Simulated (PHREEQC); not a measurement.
Part of a PHREEQC output (ion-association model, wateq4f.dat) (species under 1e-09 mol/kgw left out):

```
Initial solution 1.

-----------------------------Solution composition------------------------------

	Elements           Molality       Moles

	Li                6.000e-04   6.000e-04
	S(6)              1.730e-02   1.730e-02

----------------------------Description of solution----------------------------

                                       pH  =   1.696      Charge balance
                                       pe  =   4.000
                        Activity of water  =   0.999
                 Ionic strength (mol/kgw)  =   3.011e-02
                       Mass of water (kg)  =   1.000e+00
                 Total alkalinity (eq/kg)  =  -3.400e-02
                       Temperature (°C)  =  40.00
                  Electrical balance (eq)  =  -1.398e-11
 Percent error, 100*(Cat-|An|)/(Cat+|An|)  =  -0.00
                               Iterations  =   9
                                  Total H  = 1.110464e+02
                                  Total O  = 5.557542e+01

----------------------------Distribution of species----------------------------

                                               Log       Log       Log    mole V
   Species          Molality    Activity  Molality  Activity     Gamma  cm³/mol

   H+              2.311e-02   2.013e-02    -1.636    -1.696    -0.060      0.00
   H2O             5.551e+01   9.993e-01     1.744    -0.000     0.000     18.16
Li            6.000e-04
   Li+             5.913e-04   5.061e-04    -3.228    -3.296    -0.068     (0)
   LiSO4-          8.661e-06   7.360e-06    -5.062    -5.133    -0.071     (0)
S(6)          1.730e-02
   HSO4-           1.089e-02   9.217e-03    -1.963    -2.035    -0.072     (0)
   SO4-2           6.405e-03   3.332e-03    -2.193    -2.477    -0.284     (0)
   LiSO4-          8.661e-06   7.360e-06    -5.062    -5.133    -0.071     (0)

------------------------------Saturation indices-------------------------------

  Phase               SI** log IAP   log K(313 K,   1 atm)

  H2(g)           -11.39    -14.60   -3.21  H2
  H2O(g)           -1.14     -0.00    1.14  H2O
  O2(g)           -55.58    -58.56   -2.98  O2

**For a gas, SI = log10(fugacity). Fugacity = pressure * phi / 1 atm.
  For ideal gases, phi = 1.
```

Problem. What share of the S does its main species hold, and what mean charge does dissolved S carry?

Solution. HSO4- holds 63 % of the S; over all its species the charge per S is -1.37.

This is a speciation only: nothing precipitates in the calculation. At this temperature some constants are extrapolated from 25 °C, and those without enthalpy data are left unchanged. Rows of some solids may be left out of the saturation table. The pe isn't typed and stays at its default of 4, so the indices of metals, sulfur and redox gases mean little. Solids whose constants lack an enthalpy keep their 25 °C log K in the table.
